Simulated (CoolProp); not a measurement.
The fluid at 279.31 K and 0.0339 MPa (gas) is heated at constant pressure to 385.7 K. The same conditions are run with several fluids, on thermodynamics alone (safety and materials aside).

Values from CoolProp's reference Helmholtz-energy equation of state of each fluid (R123: Younglove 1994; sulfur hexafluoride: Guder 2009; R115: Lemmon 2016; R1234ze(Z): Akasaka 2019; hydrogen chloride: Thol 2018).

```json
[
 {"fluid": "R123", "heat (kJ/kg)": "76.2", "final density (kg/m³)": "1.63"},
 {"fluid": "sulfur hexafluoride", "heat (kJ/kg)": "76.0", "final density (kg/m³)": "1.55"},
 {"fluid": "R115", "heat (kJ/kg)": "80.7", "final density (kg/m³)": "1.64"},
 {"fluid": "R1234ze(Z)", "heat (kJ/kg)": "95.2", "final density (kg/m³)": "1.21"},
 {"fluid": "hydrogen chloride", "heat (kJ/kg)": "85.3", "final density (kg/m³)": "0.386"}
]
```
